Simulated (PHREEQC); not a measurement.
PHREEQC input (ion-association model, phreeqc.dat):

```
SOLUTION 1
  temp 85
  units mol/kgw
  pH 7 charge
  S(6) 0.12872
  Zn 0.085
  Fe(3) 0.00048
END
```

Output (species under 1e-10 mol/kgw left out):

```
Initial solution 1.

-----------------------------Solution composition------------------------------

	Elements           Molality       Moles

	Fe(3)             4.800e-04   4.800e-04
	S(6)              1.287e-01   1.287e-01
	Zn                8.500e-02   8.500e-02

----------------------------Description of solution----------------------------

                                       pH  =   1.803      Charge balance
                                       pe  =   4.000
    Specific Conductance (µS/cm,  85°C)  = 36438
                        Density (g/cm³)  =   0.98389
                               Volume (L)  =   1.03471
                        Activity of water  =   0.997
                 Ionic strength (mol/kgw)  =   2.087e-01
                       Mass of water (kg)  =   1.000e+00
                 Total alkalinity (eq/kg)  =  -8.696e-02
                       Temperature (°C)  =  85.00
                  Electrical balance (eq)  =  -1.456e-13
 Percent error, 100*(Cat-|An|)/(Cat+|An|)  =  -0.00
                               Iterations  =  16
                                  Total H  = 1.110985e+02
                                  Total O  = 5.602113e+01

----------------------------Distribution of species----------------------------

                                               Log       Log       Log    mole V
   Species          Molality    Activity  Molality  Activity     Gamma  cm³/mol

   H+              2.031e-02   1.576e-02    -1.692    -1.803    -0.110      0.00
   H2O             5.551e+01   9.966e-01     1.744    -0.001     0.000     18.60
Fe(3)         4.800e-04
   FeSO4+          3.226e-04   2.290e-04    -3.491    -3.640    -0.149     (0)
   FeHSO4+2        5.760e-05   1.514e-05    -4.240    -4.820    -0.580     (0)
   Fe(SO4)2-       5.516e-05   3.950e-05    -4.258    -4.403    -0.145     (0)
   FeOH+2          3.244e-05   8.241e-06    -4.489    -5.084    -0.595     (0)
   Fe+3            1.048e-05   1.066e-06    -4.980    -5.972    -0.992     (0)
   Fe(OH)2+        1.598e-06   1.148e-06    -5.796    -5.940    -0.144     (0)
   Fe2(OH)2+4      4.860e-08   2.321e-10    -7.313    -9.634    -2.321     (0)
S(6)          1.287e-01
   HSO4-           6.567e-02   4.702e-02    -1.183    -1.328    -0.145     41.86
   ZnSO4           2.840e-02   2.980e-02    -1.547    -1.526     0.021     16.55
   SO4-2           2.603e-02   6.485e-03    -1.585    -2.188    -0.603     17.41
   Zn(SO4)2-2      4.068e-03   1.069e-03    -2.391    -2.971    -0.580     15.59
   FeSO4+          3.226e-04   2.290e-04    -3.491    -3.640    -0.149     (0)
   FeHSO4+2        5.760e-05   1.514e-05    -4.240    -4.820    -0.580     (0)
   Fe(SO4)2-       5.516e-05   3.950e-05    -4.258    -4.403    -0.145     (0)
Zn            8.500e-02
   Zn+2            5.253e-02   1.334e-02    -1.280    -1.875    -0.595    -27.36
   ZnSO4           2.840e-02   2.980e-02    -1.547    -1.526     0.021     16.55
   Zn(SO4)2-2      4.068e-03   1.069e-03    -2.391    -2.971    -0.580     15.59
   ZnOH+           5.713e-08   4.091e-08    -7.243    -7.388    -0.145     (0)

------------------------------Saturation indices-------------------------------

  Phase               SI** log IAP   log K(358 K,   1 atm)

  Fe(OH)3(a)       -5.46     -0.57    4.89  Fe(OH)3
  Goethite          2.21     -0.57   -2.78  FeOOH
  H2(g)           -11.85    -14.97   -3.12  H2
  H2O(g)           -0.25     -0.00    0.25  H2O
  Hematite          6.66     -1.13   -7.80  Fe2O3
  O2(g)           -43.21    -46.32   -3.11  O2
  Zn(OH)2(e)       -9.77      1.73   11.50  Zn(OH)2

**For a gas, SI = log10(fugacity). Fugacity = pressure * phi / 1 atm.
  For ideal gases, phi = 1.
```

Precipitation was switched off in this run. The solution is supersaturated, for example in Hematite (slow to form), Goethite (slow to form), so a real one may precipitate; this is no full list. Species that the database lacks are ignored. Away from 25 °C the constants follow the database's enthalpies or fits; those with neither stay at their 25 °C values. Rows of some solids may be left out of the saturation table. The pe isn't typed and stays at its default of 4, so the indices of metals, sulfur and redox gases mean little. The printed conductance leaves out ions that have no diffusion coefficient in the database. Solids whose constants lack an enthalpy keep their 25 °C log K in the table.
